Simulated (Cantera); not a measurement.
# Silicon carbide growth: SiCl4 + C3H8 + H2

A closed system holds: 1 mol SiCl4, 0.085 mol C3H8, 390 mol H2.

Cantera equilibrium calculation (NASA polynomials, part measured and part estimated; ideal gas, pure solids and liquids). Candidate condensed phases: C, C6H6, C7H8, C8H18, Si, SiC; 109 gas species. Mutual solubility and eutectic melting of coexisting phases are not modelled. The tables' values for SiCl3 are old estimates. Rates play no part.

Stable condensed phases:

```
T in °C \ P in Pa
            100    320   1000   3200  10000  32000 100000
   2150       A      A      A      A      A      A      A
   2050       A      A      A      A      A      A      B
   1950       A      A      A      A      A      B      C
   1850       A      A      A      B      B      C      C
   1750       A      B      B      B      C      C      C
   1650       B      B      B      C      C      C      C
   1550       B      C      C      C      C      C      C
   1450       C      C      C      C      C      C      C
   1350       C      C      C      C      C      C      C
   1250       C      C      C      C      C      C      C
   1150       C      C      C      C      C      C      C
   1050       C      C      C      C      C      C      C
    950       C      C      C      C      C      C      C
    850       C      C      C      C      C      C      C
```

A: gas only; B: SiC; C: Si + SiC.
